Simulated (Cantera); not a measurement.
Feed: 1 mol Al, a varied amount of HCl, 250 mol N2, 0.38 mol O2, held at 750 Torr.

Points: T (K) = 600, 650, 700, 750, 800, 850, 900, 950, 1000, 1050, 1100, 1150, 1200, 1250; n(HCl) (mol) = 1.1, 1.4, 1.8, 2.3, 2.9, 3.6, 4.6, 5.8.

Cantera's Mixture.equilibrate('TP', solver="vcs", rtol=1e-11, max_steps=5000) on the NASA tables stopped like this:

```
ERROR: FAILURE its = 5001!

*******************************************************************************
CanteraError thrown by MultiPhase::equilibrate:
VCS solver failed. Return code: -1
*******************************************************************************
```

Problem. What got this run through?

Solution. One answer among several that fit: The failure is numerical, not chemical. The same input converged with solver="gibbs", rtol=1e-10, max_steps=50000, and the result passed a check of the equilibrium conditions:
```
    600        1.1  ALN(s) + AL2O3(a)
    600        1.4  ALN(s) + AL2O3(a)
    600        1.8  ALN(s) + AL2O3(a)
    600        2.3  AL2O3(a)
    600        2.9  AL2O3(a)
    600        3.6  AL2O3(a)
    600        4.6  AL2O3(a)
    600        5.8  AL2O3(a)
    650        1.1  ALN(s) + AL2O3(a)
    650        1.4  ALN(s) + AL2O3(a)
    650        1.8  ALN(s) + AL2O3(a)
    650        2.3  ALN(s) + AL2O3(a)
    650        2.9  AL2O3(a)
    650        3.6  AL2O3(a)
    650        4.6  AL2O3(a)
    650        5.8  AL2O3(a)
    700        1.1  ALN(s) + AL2O3(a)
    700        1.4  ALN(s) + AL2O3(a)
    700        1.8  ALN(s) + AL2O3(a)
    700        2.3  ALN(s) + AL2O3(a)
    700        2.9  AL2O3(a)
    700        3.6  AL2O3(a)
    700        4.6  AL2O3(a)
    700        5.8  AL2O3(a)
    750        1.1  ALN(s) + AL2O3(a)
    750        1.4  ALN(s) + AL2O3(a)
    750        1.8  ALN(s) + AL2O3(a)
    750        2.3  ALN(s) + AL2O3(a)
    750        2.9  AL2O3(a)
    750        3.6  AL2O3(a)
    750        4.6  AL2O3(a)
    750        5.8  AL2O3(a)
    800        1.1  ALN(s) + AL2O3(a)
    800        1.4  ALN(s) + AL2O3(a)
    800        1.8  ALN(s) + AL2O3(a)
    800        2.3  ALN(s) + AL2O3(a)
    800        2.9  AL2O3(a)
    800        3.6  AL2O3(a)
    800        4.6  AL2O3(a)
    800        5.8  AL2O3(a)
    850        1.1  ALN(s) + AL2O3(a)
    850        1.4  ALN(s) + AL2O3(a)
    850        1.8  ALN(s) + AL2O3(a)
    850        2.3  ALN(s) + AL2O3(a)
    850        2.9  AL2O3(a)
    850        3.6  AL2O3(a)
    850        4.6  AL2O3(a)
    850        5.8  AL2O3(a)
    900        1.1  ALN(s) + AL2O3(a)
    900        1.4  ALN(s) + AL2O3(a)
    900        1.8  ALN(s) + AL2O3(a)
    900        2.3  ALN(s) + AL2O3(a)
    900        2.9  AL2O3(a)
    900        3.6  AL2O3(a)
    900        4.6  AL2O3(a)
    900        5.8  AL2O3(a)
    950        1.1  ALN(s) + AL2O3(a)
    950        1.4  ALN(s) + AL2O3(a)
    950        1.8  ALN(s) + AL2O3(a)
    950        2.3  AL2O3(a)
    950        2.9  AL2O3(a)
    950        3.6  AL2O3(a)
    950        4.6  AL2O3(a)
    950        5.8  AL2O3(a)
   1000        1.1  ALN(s) + AL2O3(a)
   1000        1.4  ALN(s) + AL2O3(a)
   1000        1.8  ALN(s) + AL2O3(a)
   1000        2.3  AL2O3(a)
   1000        2.9  AL2O3(a)
   1000        3.6  AL2O3(a)
   1000        4.6  AL2O3(a)
   1000        5.8  AL2O3(a)
   1050        1.1  ALN(s) + AL2O3(a)
   1050        1.4  ALN(s) + AL2O3(a)
   1050        1.8  ALN(s) + AL2O3(a)
   1050        2.3  AL2O3(a)
   1050        2.9  AL2O3(a)
   1050        3.6  AL2O3(a)
   1050        4.6  AL2O3(a)
   1050        5.8  AL2O3(a)
   1100        1.1  ALN(s) + AL2O3(a)
   1100        1.4  ALN(s) + AL2O3(a)
   1100        1.8  ALN(s) + AL2O3(a)
   1100        2.3  AL2O3(a)
   1100        2.9  AL2O3(a)
   1100        3.6  AL2O3(a)
   1100        4.6  AL2O3(a)
   1100        5.8  AL2O3(a)
   1150        1.1  ALN(s) + AL2O3(a)
   1150        1.4  ALN(s) + AL2O3(a)
   1150        1.8  ALN(s) + AL2O3(a)
   1150        2.3  AL2O3(a)
   1150        2.9  AL2O3(a)
   1150        3.6  AL2O3(a)
   1150        4.6  AL2O3(a)
   1150        5.8  AL2O3(a)
   1200        1.1  ALN(s) + AL2O3(a)
   1200        1.4  ALN(s) + AL2O3(a)
   1200        1.8  ALN(s) + AL2O3(a)
   1200        2.3  AL2O3(a)
   1200        2.9  AL2O3(a)
   1200        3.6  AL2O3(a)
   1200        4.6  AL2O3(a)
   1200        5.8  AL2O3(a)
   1250        1.1  ALN(s) + AL2O3(a)
   1250        1.4  ALN(s) + AL2O3(a)
   1250        1.8  ALN(s) + AL2O3(a)
   1250        2.3  AL2O3(a)
   1250        2.9  AL2O3(a)
   1250        3.6  AL2O3(a)
   1250        4.6  AL2O3(a)
   1250        5.8  AL2O3(a)
```

The gas is ideal and each condensed phase is pure. Mutual solubility and eutectic melting of coexisting phases are not modelled. The tables' values for AlCl2 are old estimates. Condensed phases not in the tables: AlOCl.
